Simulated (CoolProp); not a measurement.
The fluid at 222.35 K and 8.43 MPa (liquid) is heated at constant pressure to 280.8 K. The same conditions are run with several fluids, on thermodynamics alone (safety and materials aside).

Model: reference Helmholtz-energy equation of state of each fluid (CH2F2 (R32): Tillner-Roth 1997; n-hexane: Thol 2019; R1234yf: Lemmon 2022; R11: Jacobsen 1992; R142b: Lemmon 2006), in CoolProp.

Question: Rank CH2F2 (R32), n-hexane, R1234yf, R11, R142b by heat (kJ/kg), highest first.

Answer: n-hexane (123), CH2F2 (R32) (94.6), R1234yf (70.9), R142b (69.8), R11 (48.9)

```json
[
 {"fluid": "CH2F2 (R32)", "final density (kg/m³)": "1060"},
 {"fluid": "n-hexane", "final density (kg/m³)": "678"},
 {"fluid": "R1234yf", "final density (kg/m³)": "1190"},
 {"fluid": "R11", "final density (kg/m³)": "1540"},
 {"fluid": "R142b", "final density (kg/m³)": "1180"}
]
```
